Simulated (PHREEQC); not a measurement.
Predominance of As at 40 °C: total As 0.0003 mol/kgw, in an inert sodium salt; pH is set by adding NaOH or an inert acid, and the ionic strength runs from 0.011 to 0.46 mol/kgw over the map. No CO2 enters from the air. The second axis is pe, inside the stability field of water, with full redox equilibrium. Only these solids could form: Arsenolite, As_native.  Each point names the form that holds most of the As.

Model: ion-association model, wateq4f.dat, run in PHREEQC.

Task: Which form predominates at each of these points? (1) pH 5, pe 8 (Eh 0.50 V); (2) pH 7, pe -2.5 (Eh -0.16 V); (3) pH 1, pe 6.5 (Eh 0.40 V); (4) pH 1, pe 17 (Eh 1.06 V).

Result: (1) H2AsO4-; (2) H3AsO3 (aq); (3) H3AsO3 (aq); (4) H3AsO4 (aq).

Phases and species missing from the database can't appear, and slow reactions may keep a real system off this map. Constants without temperature data keep their 25 °C values here.
